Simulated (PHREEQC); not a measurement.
Part of a PHREEQC output (ion-association model, phreeqc.dat) (species under 1e-09 mol/kgw left out):

```
Initial solution 1.

-----------------------------Solution composition------------------------------

	Elements           Molality       Moles

	F                 4.054e-02   4.054e-02
	N(-3)             1.500e-02   1.500e-02
	Si                8.400e-04   8.400e-04

----------------------------Description of solution----------------------------

                                       pH  =   2.949      Charge balance
                                       pe  =   4.000
    Specific Conductance (µS/cm,  25°C)  = 2100
                        Density (g/cm³)  =   0.99757
                               Volume (L)  =   1.00353
                        Activity of water  =   0.999
                 Ionic strength (mol/kgw)  =   1.710e-02
                       Mass of water (kg)  =   1.000e+00
                 Total alkalinity (eq/kg)  =  -2.554e-02
                       Temperature (°C)  =  25.00
                  Electrical balance (eq)  =  -6.295e-16
 Percent error, 100*(Cat-|An|)/(Cat+|An|)  =  -0.00
                               Iterations  =  11
                                  Total H  = 1.110946e+02
                                  Total O  = 5.550622e+01

----------------------------Distribution of species----------------------------

                                               Log       Log       Log    mole V
   Species          Molality    Activity  Molality  Activity     Gamma  cm³/mol

   H+              1.255e-03   1.124e-03    -2.901    -2.949    -0.048      0.00
   H2O             5.551e+01   9.991e-01     1.744    -0.000     0.000     18.07
F             4.054e-02
   HF              1.989e-02   1.997e-02    -1.701    -1.700     0.002     12.50
   F-              1.354e-02   1.185e-02    -1.868    -1.926    -0.058     -1.22
   HF2-            1.034e-03   9.079e-04    -2.986    -3.042    -0.056     22.15
   SiF6-2          8.400e-04   5.066e-04    -3.076    -3.295    -0.220     42.95
N(-3)         1.500e-02
   NH4+            1.500e-02   1.306e-02    -1.824    -1.884    -0.060     18.05
   NH3             6.596e-09   6.622e-09    -8.181    -8.179     0.002     24.42
Si            8.400e-04
   SiF6-2          8.400e-04   5.066e-04    -3.076    -3.295    -0.220     42.95

------------------------------Saturation indices-------------------------------

  Phase               SI** log IAP   log K(298 K,   1 atm)

  Chalcedony       -6.57    -10.12   -3.55  SiO2
  H2(g)           -13.95    -17.05   -3.10  H2
  H2O(g)           -1.50     -0.00    1.50  H2O
  NH3(g)           -9.98     -8.18    1.80  NH3
  O2(g)           -55.39    -58.28   -2.89  O2
  Quartz           -6.14    -10.12   -3.98  SiO2
  SiO2(a)          -7.41    -10.12   -2.71  SiO2

**For a gas, SI = log10(fugacity). Fugacity = pressure * phi / 1 atm.
  For ideal gases, phi = 1.
```

### Question
What share of the F does its main species hold, and what mean charge does dissolved F carry?

### Answer
HF holds 49 % of the F; over all its species the charge per F is -0.40.

No solid was allowed to form. SiF6-2 is the database's only silicon fluoride. Rows of some solids may be left out of the saturation table. The pe isn't typed and stays at its default of 4, so the indices of metals, sulfur and redox gases mean little. The printed conductance leaves out ions that have no diffusion coefficient in the database.
